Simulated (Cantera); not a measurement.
A Cantera script and its output.

```python
import numpy as np
import cantera as ct

gas = ct.Solution("gri30.yaml")
gas.TPX = 1075, 100000, {'C2H4': 1, 'O2': 1.67, 'N2': 6.27}
reactor = ct.IdealGasReactor(gas, energy="on", clone=False)
net = ct.ReactorNet([reactor])
net.rtol, net.atol = 1e-08, 1e-16
show = ['C2H4', 'O2', 'C2H2', 'CH2O', 'C2H6', 'H2', 'H2O2']
times = np.geomspace(5e-06, 8, 14)

steps = ct.SolutionArray(gas, extra=["t"])
rows = []
print(f"{'t/s':>10s}{'T/K':>9s}{'P/Pa':>11s}" + "".join(f"{s:>11s}" for s in show))
for t in times:
    while net.time < t:
        t_next = net.step()
        steps.append(gas.state, t=t_next)
    rows.append([np.interp(t, steps.t, y) for y in (steps.T, steps.P, *steps(*show).X.T)])
    print(f"{t:10.3e}{rows[-1][0]:9.1f}{rows[-1][1]:11.4g}" + "".join(f"{x:11.3e}" for x in rows[-1][2:]))
rate = np.gradient(steps.T, steps.t)
print("integrator steps:", len(steps.t))
if steps.T.max() > steps.T[0] + 200:
    print(f"time of steepest temperature rise: {steps.t[rate.argmax()]:.4e} s")
gas.TPX = 1075, 100000, {'C2H4': 1, 'O2': 1.67, 'N2': 6.27}
gas.equilibrate("UV")
print(f"equilibrium (UV): T = {gas.T:.1f} K  " + "  ".join(f"{s} {gas[s].X[0]:.3e}" for s in show))
```

Result:

```
       t/s      T/K       P/Pa       C2H4         O2       C2H2       CH2O       C2H6         H2       H2O2
 5.000e-06   1075.0      1e+05  1.119e-01  1.868e-01  1.279e-10  6.852e-15  7.376e-26  1.279e-10  1.666e-26
 1.500e-05   1075.0      1e+05  1.119e-01  1.868e-01  3.837e-10  3.000e-14  1.777e-24  3.837e-10  1.072e-24
 4.502e-05   1075.0      1e+05  1.119e-01  1.868e-01  1.151e-09  1.188e-13  3.250e-23  1.151e-09  6.004e-23
 1.351e-04   1075.0      1e+05  1.119e-01  1.868e-01  3.455e-09  4.588e-13  6.241e-22  3.455e-09  2.576e-21
 4.054e-04   1075.0      1e+05  1.119e-01  1.868e-01  1.037e-08  2.083e-12  1.386e-20  1.037e-08  1.218e-19
 1.217e-03   1075.0      1e+05  1.119e-01  1.868e-01  3.111e-08  1.200e-11  3.329e-19  3.112e-08  8.506e-18
 3.651e-03   1075.0      1e+05  1.119e-01  1.868e-01  9.337e-08  9.577e-11  1.171e-17  9.340e-08  9.835e-16
 1.096e-02   1075.0      1e+05  1.119e-01  1.868e-01  2.804e-07  3.350e-09  6.467e-15  2.816e-07  1.430e-12
 3.288e-02   2883.2  3.125e+05  5.385e-18  3.459e-04  8.989e-14  1.800e-08  4.865e-23  8.579e-02  4.466e-08
 9.866e-02   2883.2  3.125e+05  5.385e-18  3.459e-04  8.989e-14  1.800e-08  4.865e-23  8.579e-02  4.466e-08
 2.961e-01   2883.2  3.125e+05  5.385e-18  3.459e-04  8.989e-14  1.800e-08  4.865e-23  8.579e-02  4.466e-08
 8.884e-01   2883.2  3.125e+05  5.385e-18  3.459e-04  8.989e-14  1.800e-08  4.865e-23  8.579e-02  4.466e-08
 2.666e+00   2883.2  3.125e+05  5.385e-18  3.459e-04  8.989e-14  1.800e-08  4.865e-23  8.579e-02  4.466e-08
 8.000e+00   2883.2  3.125e+05  5.385e-18  3.459e-04  8.989e-14  1.800e-08  4.865e-23  8.579e-02  4.466e-08
integrator steps: 1828
time of steepest temperature rise: 2.4469e-02 s
equilibrium (UV): T = 2883.2 K  C2H4 5.730e-18  O2 3.459e-04  C2H2 9.551e-14  CH2O 1.800e-08  C2H6 6.100e-23  H2 8.579e-02  H2O2 4.466e-08
```

Cantera simulation using GRI-Mech 3.0 (53 species, 325 reactions); the numbers are that mechanism's predictions, not measurements. GRI-Mech 3.0 was tuned for natural gas; its chemistry of ethylene as a main component is partial and can be far from experiment.
